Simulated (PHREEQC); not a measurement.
Consider water at 20 °C with 0.0038 mol TMAH and 0.014 mol Na2CO3 per kg of water. Closed to the air; pH follows from the charge balance.

The numbers come from PHREEQC with the ion-association model, wateq4f.dat.

**Question.** Give the saturation index SI = log(IAP/K) of Natron (Na2CO3:10H2O), Nahcolite (NaHCO3), before anything precipitates. Which could form?

**Answer.** Natron -4.07; Nahcolite -4.64. All of them are undersaturated. (pH 11.70.)

(CH3)4N+ isn't in the database: it is added as a free cation with an ion size of 4 Å.
